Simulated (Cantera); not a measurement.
Feed: 1 mol CO, 0.09 mol NH3, equilibrated at 2075 K and 0.133 bar.

These are equilibrium values from Cantera (NASA tables, ideal gas, pure condensed phases), not measurements of a reactor. Candidate condensed phases: C, C6H6, C7H8, C8H18, H2O; 136 gas species. The numbers say what is thermodynamically allowed, not how fast it happens.

Base state: CO 0.846, H2 0.113, N2 0.0381, H 0.00245, HCN 5.84e-5, CO2 3.81e-5, H2O 2.47e-5 (mole fractions); condensed: gas only.

What changes in the equilibrium state with this change: NH3 from 0.09 to 0.028 mol?


```json
[
 {"species": "CO", "before": "0.846", "after": "0.946"},
 {"species": "H2", "before": "0.113", "after": "0.0390"},
 {"species": "N2", "before": "0.0381", "after": "0.0132"},
 {"species": "H2O", "before": "2.47e-5", "after": "5.89e-6"},
 {"species": "HCN", "before": "5.84e-5", "after": "3.27e-5"},
 {"species": "H", "before": "0.00245", "after": "0.00144"},
 {"species": "CO2", "before": "3.81e-5", "after": "2.95e-5"}
]
```

What changes in the equilibrium state with this change: pressure from 0.133 bar to 10.0 mbar?


```csv
species,before,after
CO,0.846,0.844
H2,0.113,0.109
N2,0.0381,0.0380
H,0.00245,0.00881
H2O,2.47e-5,6.50e-6
HCN,5.84e-5,1.58e-5
```
